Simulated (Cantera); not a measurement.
Charge: 1 mol Si₃N₄, 0.15 mol CO₂, 1.3 mol N₂, equilibrated at 0.133 bar.

Cantera equilibrium calculation (NASA polynomials, part measured and part estimated; ideal gas, pure solids and liquids). Candidate condensed phases: C, Si, SiC, SiO₂, Si₂N₂O, Si₃N₄; 34 gas species. Mutual solubility and eutectic melting of coexisting phases are not modelled. The numbers say what is thermodynamically allowed, not how fast it happens. All values below are at 1427 °C.

Base state: N₂ 0.998, CO 0.00212, SiO 0.000105 (mole fractions); condensed: SiC(s) + Si₂N₂O(s) + Si₃N₄(s).

### Question
What changes in the equilibrium state with this change: Si₃N₄ replaced by SiC?

### Answer
```csv
species,before,after
N₂,0.998,0.901
CO,0.00212,0.0988
SiO,0.000105,0.000404
"SiC(s), mol",0.147,0.647
"Si₂N₂O(s), mol",0.297,0.176
"Si₃N₄(s), mol",0.753,0
"C(graphite), mol",0,0.380
```
